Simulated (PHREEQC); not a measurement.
Make-up at 15 °C: 0.046 mol/kgw H2SO4, 0.059 mol/kgw ZnSO4, 0.031 mol/kgw Fe2(SO4)3 and 0.003 mol/kgw SrBr2. Closed to the air; pH follows from the charge balance.

All values are PHREEQC results (ion-association model, phreeqc.dat), not measurements.

This is a speciation only: nothing precipitates in the calculation.

Order these Fe species by the share of Fe that they hold, largest first: Fe+3, FeSO4+, FeHSO4+2, Fe(SO4)2-, FeOH+2.

FeSO4+ (65 %), Fe(SO4)2- (17 %), FeHSO4+2 (14 %), Fe+3 (3.7 %), FeOH+2 (0.17 %)

Order these Zn species by the share of Zn that they hold, largest first: Zn(SO4)2-2, ZnSO4, Zn+2.

Zn+2 (51 %), ZnSO4 (35 %), Zn(SO4)2-2 (14 %)

The pH is 1.49 and the ionic strength 0.272 mol/kgw. Saturation is exceeded, for instance for Celestite, Hematite (slow to form); the values hold only as long as no solid forms. Species that the database lacks are ignored.
